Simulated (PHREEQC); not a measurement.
PHREEQC input (ion-association model, phreeqc.dat):

```
SOLUTION 1
  temp 20
  units mol/kgw
  pH 7 charge
  S(6) 0.1001
  Fe(2) 0.091
  Mg 0.0041
  Na 0.01
END
```

Output:

```
Initial solution 1.

-----------------------------Solution composition------------------------------

	Elements           Molality       Moles

	Fe(2)             9.100e-02   9.100e-02
	Mg                4.100e-03   4.100e-03
	Na                1.000e-02   1.000e-02
	S(6)              1.001e-01   1.001e-01

----------------------------Description of solution----------------------------

                                       pH  =   5.934      Charge balance
                                       pe  =   4.000
    Specific Conductance (µS/cm,  20°C)  = 8398
                        Density (g/cm³)  =   1.01245
                               Volume (L)  =   1.00255
                        Activity of water  =   0.997
                 Ionic strength (mol/kgw)  =   2.247e-01
                       Mass of water (kg)  =   1.000e+00
                 Total alkalinity (eq/kg)  =   4.212e-15
                       Temperature (°C)  =  20.00
                  Electrical balance (eq)  =   6.344e-11
 Percent error, 100*(Cat-|An|)/(Cat+|An|)  =   0.00
                               Iterations  =   7
                                  Total H  = 1.110124e+02
                                  Total O  = 5.590662e+01

----------------------------Distribution of species----------------------------

                                               Log       Log       Log    mole V
   Species          Molality    Activity  Molality  Activity     Gamma  cm³/mol

   H+              1.466e-06   1.165e-06    -5.834    -5.934    -0.100      0.00
   OH-             8.381e-09   5.861e-09    -8.077    -8.232    -0.155     -3.69
   H2O             5.551e+01   9.972e-01     1.744    -0.001     0.000     18.05
Fe(2)         9.100e-02
   Fe+2            5.080e-02   1.620e-02    -1.294    -1.791    -0.496    -21.56
   FeSO4           4.020e-02   4.233e-02    -1.396    -1.373     0.022     24.60
   FeOH+           4.092e-06   2.999e-06    -5.388    -5.523    -0.135     (0)
   FeHSO4+         4.297e-07   3.196e-07    -6.367    -6.495    -0.129     (0)
   Fe(OH)2         1.334e-11   1.405e-11   -10.875   -10.852     0.022     (0)
   Fe(OH)3-        5.799e-16   4.250e-16   -15.237   -15.372    -0.135     (0)
H(0)          1.919e-23
   H2              9.593e-24   1.010e-23   -23.018   -22.996     0.022     28.61
Mg            4.100e-03
   MgSO4           2.111e-03   2.224e-03    -2.675    -2.653     0.022      5.63
   Mg+2            1.989e-03   6.704e-04    -2.701    -3.174    -0.472    -20.73
   MgOH+           1.733e-09   1.317e-09    -8.761    -8.881    -0.119     (0)
Na            1.000e-02
   Na+             9.271e-03   6.899e-03    -2.033    -2.161    -0.128     -1.16
   NaSO4-          7.291e-04   5.400e-04    -3.137    -3.268    -0.130     17.87
   NaOH            3.840e-21   4.044e-21   -20.416   -20.393     0.022     (0)
O(0)          0.000e+00
   O2              0.000e+00   0.000e+00   -48.055   -48.032     0.022     29.98
S(6)          1.001e-01
   SO4-2           5.706e-02   1.613e-02    -1.244    -1.792    -0.549     15.39
   FeSO4           4.020e-02   4.233e-02    -1.396    -1.373     0.022     24.60
   MgSO4           2.111e-03   2.224e-03    -2.675    -2.653     0.022      5.63
   NaSO4-          7.291e-04   5.400e-04    -3.137    -3.268    -0.130     17.87
   HSO4-           2.207e-06   1.641e-06    -5.656    -5.785    -0.129     40.29
   FeHSO4+         4.297e-07   3.196e-07    -6.367    -6.495    -0.129     (0)

------------------------------Saturation indices-------------------------------

  Phase               SI** log IAP   log K(293 K,   1 atm)

  H2(g)           -19.91    -23.00   -3.09  H2
  H2O(g)           -1.63     -0.00    1.63  H2O
  Melanterite      -1.32     -3.59   -2.27  FeSO4:7H2O
  O2(g)           -45.18    -48.03   -2.85  O2

**For a gas, SI = log10(fugacity). Fugacity = pressure * phi / 1 atm.
  For ideal gases, phi = 1.
```

Precipitation was switched off in this run. Rows of some solids may be left out of the saturation table. The pe isn't typed and stays at its default of 4, so the indices of metals, sulfur and redox gases mean little.
